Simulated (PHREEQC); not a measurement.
Part of a PHREEQC output (ion-association model, phreeqc.dat) (species under 1e-09 mol/kgw left out):

```
Initial solution 1.

-----------------------------Solution composition------------------------------

	Elements           Molality       Moles

	Cl                3.100e-03   3.100e-03
	F                 1.200e-02   1.200e-02
	Na                1.003e+00   1.003e+00

----------------------------Description of solution----------------------------

                                       pH  =  13.767      Charge balance
                                       pe  =   4.000
    Specific Conductance (µS/cm,  25°C)  = 155602
                        Density (g/cm³)  =   1.03953
                               Volume (L)  =   1.00065
                        Activity of water  =   0.966
                 Ionic strength (mol/kgw)  =   1.001e+00
                       Mass of water (kg)  =   1.000e+00
                 Total alkalinity (eq/kg)  =   9.880e-01
                       Temperature (°C)  =  25.00
                  Electrical balance (eq)  =  -4.441e-16
 Percent error, 100*(Cat-|An|)/(Cat+|An|)  =  -0.00
                               Iterations  =  10
                                  Total H  = 1.120004e+02
                                  Total O  = 5.649422e+01

----------------------------Distribution of species----------------------------

                                               Log       Log       Log    mole V
   Species          Molality    Activity  Molality  Activity     Gamma  cm³/mol

   OH-             9.880e-01   5.721e-01    -0.005    -0.243    -0.237     -2.10
   H2O             5.551e+01   9.659e-01     1.744    -0.015     0.000     18.07
Cl            3.100e-03
   Cl-             3.100e-03   1.887e-03    -2.509    -2.724    -0.216     18.95
F             1.200e-02
   F-              1.005e-02   5.821e-03    -1.998    -2.235    -0.237     -0.41
   NaF             1.947e-03   2.452e-03    -2.711    -2.610     0.100      7.26
Na            1.003e+00
   Na+             1.001e+00   7.322e-01     0.001    -0.135    -0.136     -0.31
   NaF             1.947e-03   2.452e-03    -2.711    -2.610     0.100      7.26

------------------------------Saturation indices-------------------------------

  Phase               SI** log IAP   log K(298 K,   1 atm)

  H2(g)           -35.58    -38.68   -3.10  H2
  H2O(g)           -1.52     -0.02    1.50  H2O
  Halite           -4.43     -2.86    1.57  NaCl
  O2(g)           -12.15    -15.04   -2.89  O2

**For a gas, SI = log10(fugacity). Fugacity = pressure * phi / 1 atm.
  For ideal gases, phi = 1.
```

**Question.** What share of the F does its main species hold, and what mean charge does dissolved F carry?

**Answer.** F- holds 84 % of the F; over all its species the charge per F is -0.84.

No solid was allowed to form. The ionic strength is past about 0.7 mol/kgw, beyond the range of this activity model, so the values are rough. Complexes and solids missing from the database can't appear. Rows of some solids may be left out of the saturation table. The pe isn't typed and stays at its default of 4, so the indices of metals, sulfur and redox gases mean little.
